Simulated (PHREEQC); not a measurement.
PHREEQC input (ion-association model, wateq4f.dat):

```
SOLUTION 1
  temp 30
  units mmol/kgw
  pH 7 charge
  F 25.069
  K 0.069
  S(6) 1
END
```

Output:

```
Initial solution 1.

-----------------------------Solution composition------------------------------

	Elements           Molality       Moles

	F                 2.507e-02   2.507e-02
	K                 6.900e-05   6.900e-05
	S(6)              1.000e-03   1.000e-03

----------------------------Description of solution----------------------------

                                       pH  =   2.348      Charge balance
                                       pe  =   4.000
                        Activity of water  =   0.999
                 Ionic strength (mol/kgw)  =   5.616e-03
                       Mass of water (kg)  =   1.000e+00
                 Total alkalinity (eq/kg)  =  -2.700e-02
                       Temperature (°C)  =  30.00
                  Electrical balance (eq)  =  -2.093e-15
 Percent error, 100*(Cat-|An|)/(Cat+|An|)  =  -0.00
                               Iterations  =   8
                                  Total H  = 1.110394e+02
                                  Total O  = 5.551022e+01

----------------------------Distribution of species----------------------------

                                               Log       Log       Log    mole V
   Species          Molality    Activity  Molality  Activity     Gamma  cm³/mol

   H+              4.825e-03   4.487e-03    -2.316    -2.348    -0.032      0.00
   OH-             3.498e-12   3.223e-12   -11.456   -11.492    -0.035     (0)
   H2O             5.551e+01   9.995e-01     1.744    -0.000     0.000     18.09
F             2.507e-02
   HF              1.993e-02   1.996e-02    -1.700    -1.700     0.001     (0)
   F-              2.939e-03   2.708e-03    -2.532    -2.567    -0.035     (0)
   H2F2            8.645e-04   8.656e-04    -3.063    -3.063     0.001     (0)
   HF2-            2.333e-04   2.150e-04    -3.632    -3.668    -0.035     (0)
H(0)          2.711e-16
   H2              1.356e-16   1.357e-16   -15.868   -15.867     0.001     (0)
K             6.900e-05
   K+              6.872e-05   6.334e-05    -4.163    -4.198    -0.035     (0)
   KSO4-           2.759e-07   2.551e-07    -6.559    -6.593    -0.034     (0)
O(0)          0.000e+00
   O2              0.000e+00   0.000e+00   -59.059   -59.059     0.001     (0)
S(6)          1.000e-03
   SO4-2           7.219e-04   5.260e-04    -3.142    -3.279    -0.138     (0)
   HSO4-           2.778e-04   2.565e-04    -3.556    -3.591    -0.035     (0)
   KSO4-           2.759e-07   2.551e-07    -6.559    -6.593    -0.034     (0)

------------------------------Saturation indices-------------------------------

  Phase               SI** log IAP   log K(303 K,   1 atm)

  H2(g)           -12.70    -15.87   -3.17  H2
  H2O(g)           -1.38     -0.00    1.38  H2O
  O2(g)           -56.13    -59.06   -2.93  O2

**For a gas, SI = log10(fugacity). Fugacity = pressure * phi / 1 atm.
  For ideal gases, phi = 1.
```

No solid was allowed to form. wateq4f.dat counts part of the HF as a dimer, H2F2, which phreeqc.dat doesn't know; its constant is uncertain. Rows of some solids may be left out of the saturation table. The pe isn't typed and stays at its default of 4, so the indices of metals, sulfur and redox gases mean little.
